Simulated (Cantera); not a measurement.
Mixture: C2H4 : O2 : N2 = 1 : 1.4 : 11.3 (molar parts), equivalence ratio 2.1, at 9.87 atm, adiabatic and at constant volume. Ignition delay is the time to a rise of 400 K.

Detailed kinetics in Cantera: GRI-Mech 3.0 (53 species, 325 reactions). GRI-Mech 3.0 was tuned for natural gas; its chemistry of ethylene as a main component is partial and can be far from experiment.

Task: Predict: delay at 1073 K; delay at 1123 K; delay at 1173 K; delay at 1223 K; delay at 1273 K; delay at 1323 K; apparent activation energy between 1223 and 1323 K.

Result: 
```json
{
  "delay at 1073 K": "29.3 ms",
  "delay at 1123 K": "8.75 ms",
  "delay at 1173 K": "2.44 ms",
  "delay at 1223 K": "0.667 ms",
  "delay at 1273 K": "0.198 ms",
  "delay at 1323 K": "66.1 µs",
  "apparent activation energy between 1223 and 1323 K": "310 kJ/mol"
}
```
